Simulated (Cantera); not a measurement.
Standard-state values (1 bar) from the NASA 1993 polynomials, evaluated with Cantera. Values are per mole of reaction as written; species without (g) are pure solids or liquids, kept so even where they would boil at 1 bar.

a) Fe + Cl2(g) ⇌ FeCl2(g)
b) 0.6667 Al + Cl2(g) ⇌ 0.6667 AlCl3
c) 0.5 Ti + Cl2(g) ⇌ 0.5 TiCl4
d) Ti + Cl2(g) ⇌ TiCl2
e) 0.6667 Al + Cl2(g) ⇌ 0.6667 AlCl3(g)

### Question
Order these by ΔG° at 423 K, most negative first.

### Answer
d (-445 kJ), b (-399 kJ), e (-376 kJ), c (-355 kJ), a (-162 kJ)
